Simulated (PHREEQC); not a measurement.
Acid rinse or clean (model solution)

Solution (90 °C): 0.033 mol HNO3, 0.00027 mol AlCl3 and 0.205 mol KCl per kg of water. Closed to the air; pH follows from the charge balance.

Equilibrium calculation in PHREEQC: ion-association model, phreeqc.dat.

Give the saturation index SI = log(IAP/K) of Sylvite (KCl), Gibbsite (Al(OH)3), before anything precipitates. Which could form?

Sylvite -2.89; Gibbsite -4.94. All of them are undersaturated. (pH 1.60.)

Constants without temperature data keep their 25 °C values here.
